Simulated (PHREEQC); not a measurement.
Predominance of Ca at 25 °C: total Ca 0.0001 mol/kgw, in an inert sodium salt; pH is set by adding NaOH or an inert acid, and the ionic strength runs from 0.011 to 0.43 mol/kgw over the map. No CO2 enters from the air. The second axis is log10 of total P in mol/kgw; Ca is present as Ca, under 0.21 atm of O2. Solids allowed: Portlandite, Hydroxyapatite. Others were left out.  Each point names the form that holds most of the Ca.

All values are PHREEQC results (ion-association model, wateq4f.dat), not measurements.

```
log total P | pH from 2 to 12 in steps of 0.62
  -1.2 | aaaaaaaacbbbbbbbb
  -1.7 | aaaaaaaaabbbbbbbb
  -2.2 | aaaaaaaaabbbbbbbb
  -2.7 | aaaaaaaaabbbbbbbb
  -3.2 | aaaaaaaaabbbbbbbb
  -3.7 | aaaaaaaaaabbbbbbb
  -4.2 | aaaaaaaaaaabbbbbb
  -4.7 | aaaaaaaaaaaaaaaaa
  -5.2 | aaaaaaaaaaaaaaaaa
  -5.7 | aaaaaaaaaaaaaaaaa
  -6.2 | aaaaaaaaaaaaaaaaa
  -6.7 | aaaaaaaaaaaaaaaaa
  -7.2 | aaaaaaaaaaaaaaaaa
```

Key: a = Ca+2, b = Hydroxyapatite (solid), c = CaHPO4 (aq).

Phases and species missing from the database can't appear, and slow reactions may keep a real system off this map. H3PO4, which wateq4f.dat lacks, is added to it with the constant of phreeqc.dat.
